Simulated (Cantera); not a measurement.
# Adiabatic ignition

An adiabatic, constant-volume homogeneous reactor starts with C₂H₄ : O₂ : N₂ = 1 : 9.68 : 36.4 (molar parts), at 1523 K and 8250 Torr.

Computed with Cantera and GRI-Mech 3.0 (53 species, 325 reactions). GRI-Mech 3.0 was tuned for natural gas; its chemistry of ethylene as a main component is partial and can be far from experiment.

| t (s) | T (K) | P (bar) | x C₂H₄ | x O₂ | x CH₃ | x CH₂CO | x H₂O₂ |
|---|---|---|---|---|---|---|---|
| 3.00e-6 | 1523 | 11.0 | 0.0212 | 0.206 | 2.73e-6 | 3.22e-6 | 2.55e-9 |
| 8.23e-6 | 2118 | 15.6 | 6.36e-10 | 0.150 | 2.96e-7 | 3.29e-5 | 8.10e-7 |
| 2.26e-5 | 2429 | 17.6 | <1e-12 | 0.141 | <1e-12 | <1e-12 | 3.84e-7 |
| 6.20e-5 | 2443 | 17.7 | <1e-12 | 0.141 | <1e-12 | <1e-12 | 3.98e-7 |
| 0.000170 | 2442 | 17.7 | <1e-12 | 0.140 | <1e-12 | <1e-12 | 3.97e-7 |
| 0.000468 | 2440 | 17.7 | <1e-12 | 0.140 | <1e-12 | <1e-12 | 3.94e-7 |
| 0.00128 | 2435 | 17.6 | <1e-12 | 0.139 | <1e-12 | <1e-12 | 3.88e-7 |
| 0.00352 | 2423 | 17.5 | <1e-12 | 0.137 | <1e-12 | <1e-12 | 3.75e-7 |
| 0.00967 | 2409 | 17.4 | <1e-12 | 0.134 | <1e-12 | <1e-12 | 3.60e-7 |
| 0.0265 | 2403 | 17.4 | <1e-12 | 0.133 | <1e-12 | <1e-12 | 3.53e-7 |
| 0.0729 | 2403 | 17.4 | <1e-12 | 0.133 | <1e-12 | <1e-12 | 3.53e-7 |
| 0.200 | 2403 | 17.4 | <1e-12 | 0.133 | <1e-12 | <1e-12 | 3.53e-7 |
x: mole fraction; the columns are a selection and need not sum to one.

| Item | Result |
|---|---|
| time of steepest temperature rise | 7.09 µs |
| temperature at 0.200 s | 2403 K |
| equilibrium temperature | 2403 K |
| x(C₂H₄) at 0.200 s | <1e-12 (gas-phase equilibrium <1e-12) |
| x(O₂) at 0.200 s | 0.133 (gas-phase equilibrium 0.133) |
| x(CH₃) at 0.200 s | <1e-12 (gas-phase equilibrium <1e-12) |
